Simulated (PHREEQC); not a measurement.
Part of a PHREEQC output (ion-association model, phreeqc.dat) (species under 1e-09 mol/kgw left out):

```
Initial solution 1.

-----------------------------Solution composition------------------------------

	Elements           Molality       Moles

	N(5)              4.400e-04   4.400e-04
	P                 2.900e-03   2.900e-03

----------------------------Description of solution----------------------------

                                       pH  =   2.594      Charge balance
                                       pe  =   4.000
    Specific Conductance (µS/cm,  10°C)  = 673
                        Density (g/cm³)  =   0.99994
                               Volume (L)  =   1.00038
                        Activity of water  =   1.000
                 Ionic strength (mol/kgw)  =   2.684e-03
                       Mass of water (kg)  =   1.000e+00
                 Total alkalinity (eq/kg)  =  -3.340e-03
                       Temperature (°C)  =   9.50
                  Electrical balance (eq)  =  -1.992e-14
 Percent error, 100*(Cat-|An|)/(Cat+|An|)  =  -0.00
                               Iterations  =   8
                                  Total H  = 1.110216e+02
                                  Total O  = 5.551914e+01

----------------------------Distribution of species----------------------------

                                               Log       Log       Log    mole V
   Species          Molality    Activity  Molality  Activity     Gamma  cm³/mol

   H+              2.684e-03   2.549e-03    -2.571    -2.594    -0.022      0.00
   H2O             5.551e+01   9.999e-01     1.744    -0.000     0.000     18.02
N(5)          4.400e-04
   NO3-            4.400e-04   4.158e-04    -3.357    -3.381    -0.025     27.59
P             2.900e-03
   H2PO4-          2.244e-03   2.125e-03    -2.649    -2.673    -0.024     33.55
   H3PO4           6.560e-04   6.564e-04    -3.183    -3.183     0.000     46.33
   HPO4-2          5.878e-08   4.723e-08    -7.231    -7.326    -0.095      7.08

------------------------------Saturation indices-------------------------------

  Phase               SI** log IAP   log K(282 K,   1 atm)

  H2(g)           -13.21    -16.27   -3.05  H2
  H2O(g)           -1.93     -0.00    1.92  H2O
  O2(g)           -62.36    -65.12   -2.76  O2

**For a gas, SI = log10(fugacity). Fugacity = pressure * phi / 1 atm.
  For ideal gases, phi = 1.
```

What share of the P does its main species hold, and what mean charge does dissolved P carry?

H2PO4- holds 77 % of the P; over all its species the charge per P is -0.77.

Precipitation was switched off in this run. Complexes and solids missing from the database can't appear. Away from 25 °C the constants follow the database's enthalpies or fits; those with neither stay at their 25 °C values. Rows of some solids may be left out of the saturation table. The pe isn't typed and stays at its default of 4, so the indices of metals, sulfur and redox gases mean little. Solids whose constants lack an enthalpy keep their 25 °C log K in the table.
